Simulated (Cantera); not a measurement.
Source: NASA polynomial tables (part measured, part estimated), evaluated in Cantera. Values are per mole of reaction as written; species without (g) are pure solids or liquids, kept so even where they would boil at 1 bar.

Q: Between 300 and 1800 K, where is each reaction favourable under standard conditions?
- N₂O(g) + 3 CaO = 3 Ca(g) + 2 NO₂(g)

A: 
- N₂O(g) + 3 CaO = 3 Ca(g) + 2 NO₂(g): ΔG° is 2242 kJ at 300 K and 1401 kJ at 1800 K; it stays positive (K < 1). ΔH° is 2353 kJ and ΔS° 529 J/K at 1800 K.
